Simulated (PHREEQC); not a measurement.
Consider water at 30 °C with 0.0018 mol TMAH, 0.049 mol NaAlO2 and 0.0038 mol (CH3)4NCl per kg of water. It is in equilibrium with CO2 at log p = -2 (atm). Otherwise closed; pH follows from the charge balance.

Model: ion-association model, phreeqc.dat, run in PHREEQC.

**Question.** Give the saturation index SI = log(IAP/K) of Gibbsite (Al(OH)3), Halite (NaCl), before anything precipitates. Which could form?

**Answer.** Gibbsite +5.62; Halite -5.48. Supersaturated: Gibbsite. (pH 7.29.)

(CH3)4N+ isn't in the database: it is added as a free cation with an ion size of 4 Å.
